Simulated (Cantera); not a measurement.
A perfectly stirred reactor is fed with 2.33 % C2H4, 0.311 % O2, 97.2 % N2, 0.204 % H2, at 101000 Pa; it is held at 1575 K, and followed from long to short residence time.

Model: GRI-Mech 3.0 (53 species, 325 reactions), integrated in Cantera. GRI-Mech 3.0 was tuned for natural gas; its chemistry of ethylene as a main component is partial and can be far from experiment. GRI-Mech 3.0 stops at C3 and has no aromatics, soot or wall deposition, so with more carbon than oxygen in the feed, carbon stays in small species such as C2H2 where larger ones or solid carbon would form.

Q: Predict: x(C2H4) at τ = 0.410 s; x(O2) at τ = 0.410 s; x(CH4) at τ = 0.410 s; x(CH2O) at τ = 0.410 s; x(C2H4) at τ = 40.0 ms; x(O2) at τ = 40.0 ms; x(HCO) at τ = 40.0 ms; x(CH4) at τ = 40.0 ms; x(CH2O) at τ = 40.0 ms.

A: 
```
Quantity                  Result
----------------------  --------
x(C2H4) at τ = 0.410 s  0.000218
x(O2) at τ = 0.410 s     6.51e-5
x(CH4) at τ = 0.410 s    0.00114
x(CH2O) at τ = 0.410 s   9.99e-8
x(C2H4) at τ = 40.0 ms  0.000719
x(O2) at τ = 40.0 ms    0.000232
x(HCO) at τ = 40.0 ms    2.47e-9
x(CH4) at τ = 40.0 ms    0.00106
x(CH2O) at τ = 40.0 ms   5.36e-7
```
